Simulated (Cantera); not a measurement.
What does this Cantera script print?

```python
import numpy as np
import cantera as ct

gas_names = [...]  # 151 gases of nasa_gas.yaml made of C, H, N, O, Si
cond_names = """
    C(gr) C6H6(L) C7H8(L) C8H18(L),n-octa H2O(s) H2O(L) Si(cr) Si(L) SiC(b) SiO2(Lqz) SiO2(hqz) SiO2(L)
    Si2N2O(s) Si3N4(a)
""".split()


# ... load() reads the species with a 1 bar reference pressure and builds the phases ...
atoms = {
    'HMDSO': {'Si': 2, 'C': 6, 'H': 18, 'O': 1},
    'N2O': {'N': 2, 'O': 1},
    'H2': {'H': 2},
}
top_T = {'C(gr)': 4500, 'SiC(b)': 3050, 'Si2N2O(s)': 2100, 'Si3N4(a)': 2400}  # K; cautious upper limits of use, not melting points


# ... equilibrate(T, P, feed) seeds the gas with the atoms and calls Mixture.equilibrate('TP', solver="vcs", rtol=1e-11, max_steps=5000) ...
results = []
P = 133.322  # Pa
for T in [800, 850, 900, 950, 1000, 1050, 1100, 1150, 1200, 1250, 1300, 1350, 1400]:
    for m in [9.1, 14, 20, 30, 45, 67, 100]:
        feed = {'HMDSO': 1, 'N2O': 6.8, 'H2': m}  # mol
        mix = equilibrate(T, P, feed)
        results.append((T, P, feed, dict(zip(mix.species_names, mix.species_moles))))

for T, P, feed, n in results:
    print(f"{T:7g} {feed['H2']:10.4g}  " + (" + ".join(c for c in cond_names if n.get(c, 0) > 1e-12) or "gas only"))
```

Result:

```
    800        9.1  C(gr) + SiO2(Lqz)
    800         14  C(gr) + SiO2(Lqz)
    800         20  C(gr) + SiO2(Lqz)
    800         30  C(gr) + SiO2(Lqz)
    800         45  C(gr) + SiO2(Lqz)
    800         67  C(gr) + SiO2(Lqz)
    800        100  C(gr) + SiO2(Lqz)
    850        9.1  C(gr) + SiO2(hqz)
    850         14  C(gr) + SiO2(hqz)
    850         20  C(gr) + SiO2(hqz)
    850         30  C(gr) + SiO2(hqz)
    850         45  C(gr) + SiO2(hqz)
    850         67  C(gr) + SiO2(hqz)
    850        100  C(gr) + SiO2(hqz)
    900        9.1  C(gr) + SiO2(hqz)
    900         14  C(gr) + SiO2(hqz)
    900         20  C(gr) + SiO2(hqz)
    900         30  C(gr) + SiO2(hqz)
    900         45  C(gr) + SiO2(hqz)
    900         67  C(gr) + SiO2(hqz)
    900        100  C(gr) + SiO2(hqz)
    950        9.1  C(gr) + SiO2(hqz)
    950         14  C(gr) + SiO2(hqz)
    950         20  C(gr) + SiO2(hqz)
    950         30  C(gr) + SiO2(hqz)
    950         45  C(gr) + SiO2(hqz)
    950         67  C(gr) + SiO2(hqz)
    950        100  C(gr) + SiO2(hqz)
   1000        9.1  C(gr) + SiO2(hqz)
   1000         14  C(gr) + SiO2(hqz)
   1000         20  C(gr) + SiO2(hqz)
   1000         30  C(gr) + SiO2(hqz)
   1000         45  C(gr) + SiO2(hqz)
   1000         67  C(gr) + SiO2(hqz)
   1000        100  C(gr) + SiO2(hqz)
   1050        9.1  C(gr) + SiO2(hqz)
   1050         14  C(gr) + SiO2(hqz)
   1050         20  C(gr) + SiO2(hqz)
   1050         30  C(gr) + SiO2(hqz)
   1050         45  C(gr) + SiO2(hqz)
   1050         67  C(gr) + SiO2(hqz)
   1050        100  C(gr) + SiO2(hqz) + Si2N2O(s)
   1100        9.1  C(gr) + SiO2(hqz) + Si2N2O(s)
   1100         14  C(gr) + SiO2(hqz) + Si2N2O(s)
   1100         20  C(gr) + SiO2(hqz) + Si2N2O(s)
   1100         30  C(gr) + SiO2(hqz) + Si2N2O(s)
   1100         45  SiO2(hqz) + Si2N2O(s)
   1100         67  SiO2(hqz) + Si2N2O(s)
   1100        100  SiO2(hqz) + Si2N2O(s)
   1150        9.1  SiO2(hqz) + Si2N2O(s)
   1150         14  SiO2(hqz) + Si2N2O(s)
   1150         20  SiO2(hqz) + Si2N2O(s)
   1150         30  SiO2(hqz) + Si2N2O(s)
   1150         45  SiO2(hqz) + Si2N2O(s)
   1150         67  SiO2(hqz) + Si2N2O(s)
   1150        100  SiO2(hqz) + Si2N2O(s)
   1200        9.1  SiO2(hqz) + Si2N2O(s)
   1200         14  SiO2(hqz) + Si2N2O(s)
   1200         20  SiO2(hqz) + Si2N2O(s)
   1200         30  SiO2(hqz) + Si2N2O(s)
   1200         45  SiO2(hqz) + Si2N2O(s)
   1200         67  SiO2(hqz) + Si2N2O(s)
   1200        100  SiO2(hqz) + Si2N2O(s)
   1250        9.1  SiO2(hqz) + Si2N2O(s)
   1250         14  SiO2(hqz) + Si2N2O(s)
   1250         20  SiO2(hqz) + Si2N2O(s)
   1250         30  SiO2(hqz) + Si2N2O(s)
   1250         45  SiO2(hqz) + Si2N2O(s)
   1250         67  SiO2(hqz) + Si2N2O(s)
   1250        100  SiO2(hqz) + Si2N2O(s)
   1300        9.1  SiO2(hqz) + Si2N2O(s)
   1300         14  SiO2(hqz) + Si2N2O(s)
   1300         20  SiO2(hqz) + Si2N2O(s)
   1300         30  SiO2(hqz) + Si2N2O(s)
   1300         45  SiO2(hqz) + Si2N2O(s)
   1300         67  SiO2(hqz) + Si2N2O(s)
   1300        100  SiO2(hqz) + Si2N2O(s)
   1350        9.1  SiO2(hqz) + Si2N2O(s)
   1350         14  SiO2(hqz) + Si2N2O(s)
   1350         20  SiO2(hqz) + Si2N2O(s)
   1350         30  SiO2(hqz) + Si2N2O(s)
   1350         45  SiO2(hqz) + Si2N2O(s)
   1350         67  SiO2(hqz) + Si2N2O(s)
   1350        100  SiO2(hqz) + Si2N2O(s)
   1400        9.1  SiO2(hqz) + Si2N2O(s)
   1400         14  SiO2(hqz) + Si2N2O(s)
   1400         20  SiO2(hqz) + Si2N2O(s)
   1400         30  SiO2(hqz) + Si2N2O(s)
   1400         45  SiO2(hqz) + Si2N2O(s)
   1400         67  SiO2(hqz) + Si2N2O(s)
   1400        100  SiO2(hqz) + Si2N2O(s)
```

These are equilibrium values from Cantera (NASA tables, ideal gas, pure condensed phases), not measurements of a reactor. The feed counts by its element totals alone. Mutual solubility and eutectic melting of coexisting phases are not modelled. The tables hold silica as quartz up to 1696 K and as liquid above; real silica turns to tridymite and cristobalite and melts near 1996 K.
